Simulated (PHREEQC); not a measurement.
PHREEQC input (ion-association model, phreeqc.dat):

```
SOLUTION 1
  temp 25
  units mol/kgw
  pH 7 charge
  S(6) 0.097
  Zn 0.017
  Na 0.16
  Cl 0.0079
END
```

Output (species under 1e-08 mol/kgw left out):

```
Initial solution 1.

-----------------------------Solution composition------------------------------

	Elements           Molality       Moles

	Cl                7.900e-03   7.900e-03
	Na                1.600e-01   1.600e-01
	S(6)              9.700e-02   9.700e-02
	Zn                1.700e-02   1.700e-02

----------------------------Description of solution----------------------------

                                       pH  =   2.658      Charge balance
                                       pe  =   4.000
    Specific Conductance (µS/cm,  25°C)  = 14005
                        Density (g/cm³)  =   1.00992
                               Volume (L)  =   1.00444
                        Activity of water  =   0.996
                 Ionic strength (mol/kgw)  =   2.369e-01
                       Mass of water (kg)  =   1.000e+00
                 Total alkalinity (eq/kg)  =  -7.900e-03
                       Temperature (°C)  =  25.00
                  Electrical balance (eq)  =   5.405e-14
 Percent error, 100*(Cat-|An|)/(Cat+|An|)  =   0.00
                               Iterations  =  10
                                  Total H  = 1.110203e+02
                                  Total O  = 5.589422e+01

----------------------------Distribution of species----------------------------

                                               Log       Log       Log    mole V
   Species          Molality    Activity  Molality  Activity     Gamma  cm³/mol

   H+              2.779e-03   2.198e-03    -2.556    -2.658    -0.102      0.00
   H2O             5.551e+01   9.956e-01     1.744    -0.002     0.000     18.07
Cl            7.900e-03
   Cl-             7.862e-03   5.527e-03    -2.104    -2.258    -0.153     18.49
   ZnCl+           3.765e-05   2.657e-05    -4.424    -4.576    -0.151    -14.49
   ZnCl2           1.456e-07   1.538e-07    -6.837    -6.813     0.024    102.03
Na            1.600e-01
   Na+             1.469e-01   1.087e-01    -0.833    -0.964    -0.131     -0.88
   NaSO4-          1.313e-02   9.659e-03    -1.882    -2.015    -0.133     17.94
S(6)          9.700e-02
   SO4-2           6.459e-02   1.773e-02    -1.190    -1.751    -0.561     16.23
   NaSO4-          1.313e-02   9.659e-03    -1.882    -2.015    -0.133     17.94
   ZnSO4           7.031e-03   7.425e-03    -2.153    -2.129     0.024     21.71
   HSO4-           5.121e-03   3.790e-03    -2.291    -2.421    -0.131     40.69
   Zn(SO4)2-2      3.568e-03   1.070e-03    -2.448    -2.971    -0.523     -9.66
Zn            1.700e-02
   ZnSO4           7.031e-03   7.425e-03    -2.153    -2.129     0.024     21.71
   Zn+2            6.364e-03   1.786e-03    -2.196    -2.748    -0.552    -24.44
   Zn(SO4)2-2      3.568e-03   1.070e-03    -2.448    -2.971    -0.523     -9.66
   ZnCl+           3.765e-05   2.657e-05    -4.424    -4.576    -0.151    -14.49
   ZnCl2           1.456e-07   1.538e-07    -6.837    -6.813     0.024    102.03

------------------------------Saturation indices-------------------------------

  Phase               SI** log IAP   log K(298 K,   1 atm)

  H2(g)           -13.36    -16.47   -3.10  H2
  H2O(g)           -1.50     -0.00    1.50  H2O
  Halite           -4.79     -3.22    1.57  NaCl
  O2(g)           -56.56    -59.45   -2.89  O2
  Zn(OH)2(e)       -8.94      2.56   11.50  Zn(OH)2

**For a gas, SI = log10(fugacity). Fugacity = pressure * phi / 1 atm.
  For ideal gases, phi = 1.
```

This is a speciation only: nothing precipitates in the calculation. Rows of some solids may be left out of the saturation table. The pe isn't typed and stays at its default of 4, so the indices of metals, sulfur and redox gases mean little. The printed conductance leaves out ions that have no diffusion coefficient in the database.
